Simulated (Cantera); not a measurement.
What does this Cantera script print?

```python
import numpy as np
import cantera as ct

gas_names = """
    C CF CF2 CF3 CF4 CH CHF3 CH2 CH2F2 CH3 CH3F CH4 C2 C2F2 C2F4 C2H C2HF C2H2,acetylene C2H2,vinylidene
    C2H3,vinyl C2H4 C2H5 C2H6 C3 C3H3,propargyl C3H4,allene C3H4,propyne C3H4,cyclo- C3H5,allyl
    C3H6,propylene C3H6,cyclo- C3H7,n-propyl C3H7,i-propyl C3H8 C4 C4H2 C4H4,1,3-cyclo- C4H6,butadiene
    C4H6,2-butyne C4H6,cyclo- C4H8,1-butene C4H8,cis2-buten C4H8,tr2-butene C4H8,isobutene C4H8,cyclo-
    C4H9,n-butyl C4H9,i-butyl C4H9,s-butyl C4H9,t-butyl C4H10,isobutane C4H10,n-butane C5 C5H6,1,3cyclo-
    C5H8,cyclo- C5H10,1-pentene C5H10,cyclo- C5H11,pentyl C5H11,t-pentyl C5H12,n-pentane C5H12,i-pentane
    CH3C(CH3)2CH3 C6H2 C6H5,phenyl C6H6 C6H10,cyclo- C6H12,1-hexene C6H12,cyclo- C6H13,n-hexyl
    C7H7,benzyl C7H8 C7H14,1-heptene C7H15,n-heptyl C7H16,n-heptane C8H8,styrene C8H10,ethylbenz
    C8H16,1-octene C8H17,n-octyl C8H18,isooctane C8H18,n-octane C9H19,n-nonyl C10H8,naphthale
    C10H21,n-decyl C12H9,o-bipheny C12H10,bipheny F F2 H HF H2 H2F2 H3F3 H4F4 H5F5 H6F6 H7F7
""".split()
cond_names = """
    C(gr) C6H6(L) C7H8(L) C8H18(L),n-octa
""".split()


def load(file, names, dense=False):
    # The tables refer to 1 bar. Condensed volumes are neglected.
    table = {s.name: s for s in ct.Species.list_from_file(file)}
    out = []
    for n in names:
        d = dict(table[n].input_data)
        d["thermo"] = dict(d["thermo"], **{"reference-pressure": 1e5})
        if dense:
            d["equation-of-state"] = {"model": "constant-volume", "density": "1e6 g/cm^3"}
        out.append(ct.Species.from_dict(d))
    return out


gas = ct.Solution(thermo="ideal-gas", species=load("nasa_gas.yaml", gas_names))
cond = {s.name: ct.Solution(thermo="fixed-stoichiometry", species=[s], name=s.name)
        for s in load("nasa_condensed.yaml", cond_names, dense=True)}
atoms = {
    'CF4': {'C': 1, 'F': 4},
    'F2': {'F': 2},
    'H2': {'H': 2},
}
top_T = {'C(gr)': 4500}  # K; cautious upper limits of use, not melting points


def equilibrate(T, P, feed):
    n = {}
    for name, mol in feed.items():
        for a, k in atoms[name].items():
            n[a] = n.get(a, 0.0) + k * mol
    gas.TPX = T, P, n
    mass = sum(n.values()) * gas.mean_molecular_weight
    gas.equilibrate("TP")
    valid = [c for c in cond.values() if c.min_temp <= T <= top_T.get(c.name, c.max_temp)]
    mix = ct.Mixture([(gas, mass / gas.mean_molecular_weight)] + [(c, 0.0) for c in valid])
    mix.T, mix.P = T, P
    mix.equilibrate("TP", solver="vcs", rtol=1e-11, max_steps=5000)
    return mix


results = []
feed = {'CF4': 1, 'F2': 1.3, 'H2': 0.22}  # mol
T = 2450  # K
P = 47  # Pa
mix = equilibrate(T, P, feed)
results.append((T, P, feed, dict(zip(mix.species_names, mix.species_moles))))
x = sorted(zip(gas.X, gas.species_names), reverse=True)
print(f"T = {T:g} K  P = {P:g} Pa  gas = {mix.phase_moles(0):.4g} mol")
print("   x: " + "  ".join(f"{s} {v:.3e}" for v, s in x if v > 0.0001))
print("   condensed (mol): " + ("  ".join(f"{mix.phase(i).name} {mix.phase_moles(i):.4g}"
      for i in range(1, mix.n_phases) if mix.phase_moles(i) > 1e-12) or "none"))
```

Output:

```
T = 2450 K  P = 47 Pa  gas = 6.258 mol
   x: F 8.500e-01  HF 7.018e-02  CF2 5.517e-02  CF 2.372e-02  C3 4.779e-04  C 1.756e-04  H 1.297e-04
   condensed (mol): C(gr) 0.4949
```

Equilibrium computed with Cantera from the NASA thermochemical tables; the gas is ideal and each condensed phase is pure.
